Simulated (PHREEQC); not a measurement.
## Acid mine or pickling water: an equilibrium model

A made-up water analysis in mg/L, 25 °C, pH 2.27, pe 12.5:

```
constituent  mg/L
-----------  ----
Na           1250
K             207
Ca           99.8
Mg            204
Cl            972
S(6) as SO4  3270
Fe(3)        63.1
Ba           2.75
Br           15.4
Cu(2)        16.6
Zn           36.1
```

Valence states are taken as typed.

Computed with PHREEQC (ion-association model, phreeqc.dat).

Each row changes one thing in this solution. Precipitation was switched off in this run.

```
case                       ionic strength (mol/kgw)  Na+ (mol/kgw)  HSO4- (mol/kgw)  MgSO4 (mol/kgw)  NaSO4- (mol/kgw)  Ca+2 (mol/kgw)  SI of Gypsum (CaSO4:2H2O)  SI of Jarosite-K (KFe3(SO4)2(OH)6)
-------------------------  ------------------------  -------------  ---------------  ---------------  ----------------  --------------  -------------------------  ----------------------------------
as made                                       0.107         0.0527          0.00513          0.00347           0.00201         0.00164                      -0.74                               +0.91
Na from 1250 to 3750 mg/L                     0.161          0.160          0.00432          0.00286           0.00500         0.00181                      -0.83                               +0.92
Cl from 972 to 1940 mg/L                      0.122         0.0528          0.00504          0.00335           0.00196         0.00167                      -0.76                               +0.88
```

Some of these states are supersaturated (in Barite, Jarosite-K, for instance).
